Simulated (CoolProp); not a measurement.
A single-stage vapour-compression cycle with the fluid: evaporating at 284.15 K (dew point), condensing at 335.15 K (bubble point), superheat 2 K, subcooling 5 K, compressor efficiency 0.6, no pressure losses. The same conditions are run with several fluids, on thermodynamics alone (safety and materials aside).

Computed with CoolProp (reference Helmholtz-energy equation of state of each fluid (R1234ze(Z): Akasaka 2019; cis-2-butene: Lemmon 2005; isobutene: Lemmon 2005; cyclopropane: Polt 1992; fluoroethane (R161): Wu 2012; hydrogen sulfide: Lemmon 2006)). The equations of Platzer and Polt are older, rougher fits.

**Question.** Rank R1234ze(Z), cis-2-butene, isobutene, cyclopropane, fluoroethane (R161), hydrogen sulfide by cooling COP, highest first.

**Answer.** cis-2-butene (2.82), R1234ze(Z) (2.78), cyclopropane (2.74), isobutene (2.72), fluoroethane (R161) (2.60), hydrogen sulfide (2.53)

```json
[
 {"fluid": "R1234ze(Z)", "pressure ratio": "5.12", "discharge temperature (K)": "358.8", "refrigerating effect (kJ/kg)": "156", "volumetric capacity (kJ/m³)": "838"},
 {"fluid": "cis-2-butene", "pressure ratio": "4.59", "discharge temperature (K)": "363.0", "refrigerating effect (kJ/kg)": "304", "volumetric capacity (kJ/m³)": "1000"},
 {"fluid": "isobutene", "pressure ratio": "4.20", "discharge temperature (K)": "353.3", "refrigerating effect (kJ/kg)": "265", "volumetric capacity (kJ/m³)": "1300"},
 {"fluid": "cyclopropane", "pressure ratio": "3.61", "discharge temperature (K)": "375.2", "refrigerating effect (kJ/kg)": "318", "volumetric capacity (kJ/m³)": "3030"},
 {"fluid": "fluoroethane (R161)", "pressure ratio": "3.66", "discharge temperature (K)": "375.2", "refrigerating effect (kJ/kg)": "257", "volumetric capacity (kJ/m³)": "3650"},
 {"fluid": "hydrogen sulfide", "pressure ratio": "3.22", "discharge temperature (K)": "427.2", "refrigerating effect (kJ/kg)": "339", "volumetric capacity (kJ/m³)": "7930"}
]
```
